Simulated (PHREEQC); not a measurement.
Part of a PHREEQC output (ion-association model, wateq4f.dat) (species under 1e-09 mol/kgw left out):

```
Initial solution 1.

-----------------------------Solution composition------------------------------

	Elements           Molality       Moles

	F                 2.180e-02   2.180e-02
	N(-3)             1.000e-02   1.000e-02
	S(6)              3.400e-05   3.400e-05
	Si                3.000e-04   3.000e-04

----------------------------Description of solution----------------------------

                                       pH  =   3.156      Charge balance
                                       pe  =   4.000
                        Activity of water  =   0.999
                 Ionic strength (mol/kgw)  =   1.109e-02
                       Mass of water (kg)  =   1.000e+00
                 Total alkalinity (eq/kg)  =  -1.187e-02
                       Temperature (°C)  =  25.00
                  Electrical balance (eq)  =  -2.677e-15
 Percent error, 100*(Cat-|An|)/(Cat+|An|)  =  -0.00
                               Iterations  =   9
                                  Total H  = 1.110631e+02
                                  Total O  = 5.550635e+01

----------------------------Distribution of species----------------------------

                                               Log       Log       Log    mole V
   Species          Molality    Activity  Molality  Activity     Gamma  cm³/mol

   H+              7.669e-04   6.979e-04    -3.115    -3.156    -0.041      0.00
   H2O             5.551e+01   9.995e-01     1.744    -0.000     0.000     18.07
F             2.180e-02
   F-              9.758e-03   8.739e-03    -2.011    -2.059    -0.048     (0)
   HF              9.122e-03   9.146e-03    -2.040    -2.039     0.001     (0)
   HF2-            3.424e-04   3.067e-04    -3.465    -3.513    -0.048     (0)
   SiF6-2          3.000e-04   1.968e-04    -3.523    -3.706    -0.183     (0)
   H2F2            2.174e-04   2.180e-04    -3.663    -3.662     0.001     (0)
N(-3)         1.000e-02
   NH4+            9.997e-03   8.974e-03    -2.000    -2.047    -0.047     (0)
   NH4SO4-         2.524e-06   2.272e-06    -5.598    -5.644    -0.046     (0)
   NH3             7.328e-09   7.328e-09    -8.135    -8.135     0.000     (0)
S(6)          3.400e-05
   SO4-2           2.999e-05   1.965e-05    -4.523    -4.707    -0.184     (0)
   NH4SO4-         2.524e-06   2.272e-06    -5.598    -5.644    -0.046     (0)
   HSO4-           1.484e-06   1.333e-06    -5.829    -5.875    -0.046     (0)
Si            3.000e-04
   SiF6-2          3.000e-04   1.968e-04    -3.523    -3.706    -0.183     (0)
   H4SiO4          1.225e-09   1.228e-09    -8.912    -8.911     0.001     (0)

------------------------------Saturation indices-------------------------------

  Phase               SI** log IAP   log K(298 K,   1 atm)

  Chalcedony       -5.36     -8.91   -3.55  SiO2
  Cristobalite     -5.32     -8.91   -3.59  SiO2
  H2(g)           -14.31    -17.46   -3.15  H2
  H2O(g)           -1.51     -0.00    1.51  H2O
  NH3(g)           -9.90     -8.13    1.77  NH3
  O2(g)           -54.56    -57.46   -2.89  O2
  Quartz           -4.93     -8.91   -3.98  SiO2
  Silicagel        -5.89     -8.91   -3.02  SiO2
  SiO2(a)          -6.20     -8.91   -2.71  SiO2

**For a gas, SI = log10(fugacity). Fugacity = pressure * phi / 1 atm.
  For ideal gases, phi = 1.
```

What share of the S does its main species hold, and what mean charge does dissolved S carry?

SO4-2 holds 88 % of the S; over all its species the charge per S is -1.88.

Precipitation was switched off in this run. SiF6-2 is the database's only silicon fluoride. Rows of some solids may be left out of the saturation table. The pe isn't typed and stays at its default of 4, so the indices of metals, sulfur and redox gases mean little.
